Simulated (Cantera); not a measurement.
What does this Cantera script print?

```python
import numpy as np
import cantera as ct

gas_names = [...]  # 113 gases of nasa_gas.yaml made of C, F, H, Si
cond_names = """
    C(gr) C6H6(L) C7H8(L) C8H18(L),n-octa Si(cr) Si(L) SiC(b)
""".split()


# ... load() reads the species with a 1 bar reference pressure and builds the phases ...
atoms = {
    'SiF4': {'Si': 1, 'F': 4},
    'C2H2': {'C': 2, 'H': 2},
    'H2': {'H': 2},
}
top_T = {'C(gr)': 4500, 'SiC(b)': 3050}  # K; cautious upper limits of use, not melting points


# ... equilibrate(T, P, feed) seeds the gas with the atoms and calls Mixture.equilibrate('TP', solver="vcs", rtol=1e-11, max_steps=5000) ...
results = []
P = 10000  # Pa
for T in [1048, 1148, 1248, 1348, 1448, 1548, 1648, 1748, 1848, 1948, 2048, 2148, 2248]:
    for m in [3.9, 4.7, 5.6, 6.8, 8.2, 9.9, 12, 14, 17, 21]:
        feed = {'SiF4': 1, 'C2H2': 0.9, 'H2': m}  # mol
        mix = equilibrate(T, P, feed)
        results.append((T, P, feed, dict(zip(mix.species_names, mix.species_moles))))

for T, P, feed, n in results:
    print(f"{T:7g} {feed['H2']:10.4g}  " + (" + ".join(c for c in cond_names if n.get(c, 0) > 1e-12) or "gas only"))
```

Result:

```
   1048        3.9  C(gr)
   1048        4.7  C(gr)
   1048        5.6  C(gr)
   1048        6.8  C(gr)
   1048        8.2  C(gr)
   1048        9.9  C(gr)
   1048         12  C(gr)
   1048         14  C(gr)
   1048         17  C(gr)
   1048         21  C(gr)
   1148        3.9  C(gr)
   1148        4.7  C(gr)
   1148        5.6  C(gr)
   1148        6.8  C(gr)
   1148        8.2  C(gr)
   1148        9.9  C(gr)
   1148         12  C(gr)
   1148         14  C(gr)
   1148         17  C(gr)
   1148         21  C(gr)
   1248        3.9  C(gr)
   1248        4.7  C(gr)
   1248        5.6  C(gr)
   1248        6.8  C(gr)
   1248        8.2  C(gr)
   1248        9.9  C(gr)
   1248         12  C(gr)
   1248         14  C(gr)
   1248         17  C(gr)
   1248         21  C(gr)
   1348        3.9  C(gr)
   1348        4.7  C(gr)
   1348        5.6  C(gr)
   1348        6.8  C(gr)
   1348        8.2  C(gr)
   1348        9.9  C(gr)
   1348         12  C(gr) + SiC(b)
   1348         14  C(gr) + SiC(b)
   1348         17  C(gr) + SiC(b)
   1348         21  C(gr) + SiC(b)
   1448        3.9  C(gr)
   1448        4.7  C(gr)
   1448        5.6  C(gr)
   1448        6.8  C(gr)
   1448        8.2  C(gr)
   1448        9.9  C(gr) + SiC(b)
   1448         12  C(gr) + SiC(b)
   1448         14  C(gr) + SiC(b)
   1448         17  C(gr) + SiC(b)
   1448         21  C(gr) + SiC(b)
   1548        3.9  C(gr)
   1548        4.7  C(gr)
   1548        5.6  C(gr)
   1548        6.8  C(gr)
   1548        8.2  C(gr) + SiC(b)
   1548        9.9  C(gr) + SiC(b)
   1548         12  C(gr) + SiC(b)
   1548         14  C(gr) + SiC(b)
   1548         17  C(gr) + SiC(b)
   1548         21  C(gr) + SiC(b)
   1648        3.9  C(gr)
   1648        4.7  C(gr)
   1648        5.6  C(gr)
   1648        6.8  C(gr)
   1648        8.2  C(gr)
   1648        9.9  C(gr) + SiC(b)
   1648         12  C(gr) + SiC(b)
   1648         14  C(gr) + SiC(b)
   1648         17  C(gr) + SiC(b)
   1648         21  C(gr) + SiC(b)
   1748        3.9  C(gr)
   1748        4.7  C(gr)
   1748        5.6  C(gr)
   1748        6.8  C(gr)
   1748        8.2  C(gr)
   1748        9.9  C(gr)
   1748         12  C(gr) + SiC(b)
   1748         14  C(gr) + SiC(b)
   1748         17  C(gr) + SiC(b)
   1748         21  C(gr) + SiC(b)
   1848        3.9  C(gr)
   1848        4.7  C(gr)
   1848        5.6  C(gr)
   1848        6.8  C(gr)
   1848        8.2  C(gr)
   1848        9.9  C(gr)
   1848         12  C(gr)
   1848         14  C(gr) + SiC(b)
   1848         17  C(gr) + SiC(b)
   1848         21  C(gr) + SiC(b)
   1948        3.9  C(gr)
   1948        4.7  C(gr)
   1948        5.6  C(gr)
   1948        6.8  C(gr)
   1948        8.2  C(gr)
   1948        9.9  C(gr)
   1948         12  C(gr)
   1948         14  C(gr)
   1948         17  C(gr) + SiC(b)
   1948         21  C(gr) + SiC(b)
   2048        3.9  C(gr)
   2048        4.7  C(gr)
   2048        5.6  C(gr)
   2048        6.8  C(gr)
   2048        8.2  C(gr)
   2048        9.9  C(gr)
   2048         12  C(gr)
   2048         14  C(gr)
   2048         17  C(gr) + SiC(b)
   2048         21  C(gr) + SiC(b)
   2148        3.9  C(gr)
   2148        4.7  C(gr)
   2148        5.6  C(gr)
   2148        6.8  C(gr)
   2148        8.2  C(gr)
   2148        9.9  C(gr)
   2148         12  C(gr)
   2148         14  C(gr)
   2148         17  C(gr)
   2148         21  C(gr) + SiC(b)
   2248        3.9  C(gr)
   2248        4.7  C(gr)
   2248        5.6  C(gr)
   2248        6.8  C(gr)
   2248        8.2  C(gr)
   2248        9.9  C(gr)
   2248         12  C(gr)
   2248         14  C(gr)
   2248         17  C(gr)
   2248         21  C(gr)
```

Cantera equilibrium calculation (NASA polynomials, part measured and part estimated; ideal gas, pure solids and liquids). The tables' values for SiF2, SiF3 are old estimates.
